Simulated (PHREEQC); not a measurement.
PHREEQC input (Pitzer model, pitzer.dat):

```
SOLUTION 1
  temp 25
  units mol/kgw
  pH 7 charge
  Cl 1.23
  S(6) 0.28
  K 0.56
  Mg 0.25
  C(4) 1 CO2(g) 0
END
```

Output:

```
Initial solution 1.

-----------------------------Solution composition------------------------------

	Elements           Molality       Moles

	C(4)              2.922e-02   2.922e-02  Equilibrium with CO2(g)
	Cl                1.230e+00   1.230e+00
	K                 5.600e-01   5.600e-01
	Mg                2.500e-01   2.500e-01
	S(6)              2.800e-01   2.800e-01

----------------------------Description of solution----------------------------

                                       pH  =   0.218      Charge balance
                                       pe  =   4.000
    Specific Conductance (µS/cm,  25°C)  = 189212
                        Density (g/cm³)  =   1.05977
                               Volume (L)  =   1.03843
                        Activity of water  =   0.950
                 Ionic strength (mol/kgw)  =   1.927e+00
                       Mass of water (kg)  =   1.000e+00
                 Total alkalinity (eq/kg)  =  -7.300e-01
                       Total CO2 (mol/kg)  =   2.922e-02
                       Temperature (°C)  =  25.00
                  Electrical balance (eq)  =   3.627e-10
 Percent error, 100*(Cat-|An|)/(Cat+|An|)  =   0.00
                               Iterations  =  22
                         Gamma iterations  =   5
                      Osmotic coefficient  =   0.99194
                         Density of water  =   0.99704
                                  Total H  = 1.117424e+02
                                  Total O  = 5.668465e+01

----------------------------Distribution of species----------------------------

                                                    MacInnes  MacInnes
                                MacInnes       Log       Log       Log    mole V
   Species          Molality    Activity  Molality  Activity     Gamma  cm³/mol

   H+              5.335e-01   6.047e-01    -0.273    -0.218     0.054      0.00
   OH-             5.050e-14   1.590e-14   -13.297   -13.799    -0.502     -0.73
   H2O             5.551e+01   9.498e-01     1.744    -0.022     0.000     18.07
C(4)          2.922e-02
   CO2             2.922e-02   3.384e-02    -1.534    -1.471     0.064     34.43
   HCO3-           5.928e-08   2.421e-08    -7.227    -7.616    -0.389     29.21
   MgCO3           1.468e-16   1.468e-16   -15.833   -15.833     0.000    -17.09
   CO3-2           1.144e-16   1.833e-18   -15.942   -17.737    -1.795      2.45
Cl            1.230e+00
   Cl-             1.230e+00   7.070e-01     0.090    -0.151    -0.240     19.27
K             5.600e-01
   K+              5.600e-01   3.836e-01    -0.252    -0.416    -0.164     10.30
Mg            2.500e-01
   Mg+2            2.500e-01   9.447e-02    -0.602    -1.025    -0.423    -19.65
   MgOH+           2.474e-13   2.304e-13   -12.607   -12.638    -0.031     (0)
   MgCO3           1.468e-16   1.468e-16   -15.833   -15.833     0.000    -17.09
S(6)          2.800e-01
   HSO4-           1.965e-01   1.216e-01    -0.707    -0.915    -0.208     41.39
   SO4-2           8.351e-02   2.111e-03    -1.078    -2.676    -1.597     21.16

------------------------------Saturation indices-------------------------------

  Phase               SI** log IAP   log K(298 K,   1 atm)

  Arcanite         -1.63     -3.51   -1.88  K2SO4
  Bischofite       -6.05     -1.46    4.59  MgCl2:6H2O
  Brucite         -17.74    -28.62  -10.88  Mg(OH)2
  Carnallite       -6.45     -2.03    4.42  KMgCl3:6H2O
  CO2(g)           -0.00     -1.47   -1.47  CO2	 Pressure   1.0 atm, phi 0.994
  Epsomite         -2.01     -3.86   -1.85  MgSO4:7H2O
  H2O(g)           -1.53     -0.02    1.50  H2O
  Hexahydrite      -2.27     -3.83   -1.57  MgSO4:6H2O
  Kainite          -4.14     -4.33   -0.19  KMgClSO4:3H2O
  Kalicinite       -8.43    -18.37   -9.94  KHCO3
  Kieserite        -3.46     -3.72   -0.27  MgSO4:H2O
  Leonhardite      -2.90     -3.79   -0.89  MgSO4:4H2O
  Leonite          -3.32     -7.30   -3.98  K2Mg(SO4)2:4H2O
  Magnesite       -10.93    -18.76   -7.83  MgCO3
  MgCl2_2H2O      -15.93     -1.37   14.56  MgCl2:2H2O
  MgCl2_4H2O       -8.39     -1.42    6.98  MgCl2:4H2O
  Misenite        -12.56    -23.37  -10.81  K8H6(SO4)7
  Pentahydrite     -2.53     -3.81   -1.28  MgSO4:5H2O
  Schoenite        -3.01     -7.34   -4.33  K2Mg(SO4)2:6H2O
  Sylvite          -1.47     -0.57    0.90  KCl

**For a gas, SI = log10(fugacity). Fugacity = pressure * phi / 1 atm.
  For ideal gases, phi = 1.
```

No solid was allowed to form. In brines, pH and single-ion activities rest on the MacInnes convention. Rows of some solids may be left out of the saturation table. The pe isn't typed and stays at its default of 4, so the indices of metals, sulfur and redox gases mean little.
